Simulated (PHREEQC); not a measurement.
Solution (25 °C): 0.0041 mol Pb(NO3)2, 0.25 mol NiCl2 and 0.00024 mol HCl per kg of water. Closed to the air; pH follows from the charge balance.

Model: ion-association model, wateq4f.dat, run in PHREEQC.

| quantity | before | after |
|---|---|---|
| pH | 3.74 | 3.44 |
| ionic strength (mol/kgw) | 0.584 | 0.584 |
| Ni+2 (mol/kgw) | 0.178 | 0.178 |
| NiCl+ (mol/kgw) | 0.0453 | 0.0453 |
| NiCl2 (mol/kgw) | 0.0267 | 0.0267 |
| PbCl+ (mol/kgw) | 0.00254 | 0.00254 |
| SI of Cotunnite (PbCl2) | -0.16 | -0.16 |
| SI of Pb(OH)2 (Pb(OH)2) | -4.41 | -5.01 |

Q: What was changed between the two runs?
A. HCl from 0.00024 to 0.00048 mol/kgw
B. Pb(NO3)2 from 0.0041 to 0.00451 mol/kgw
C. 0.19 mol/kgw MnSO4 added
D. HCl from 0.00024 to 2.4e-05 mol/kgw
E. temperature from 25 to 15 °C

A: A, HCl from 0.00024 to 0.00048 mol/kgw

No solid was allowed to form.
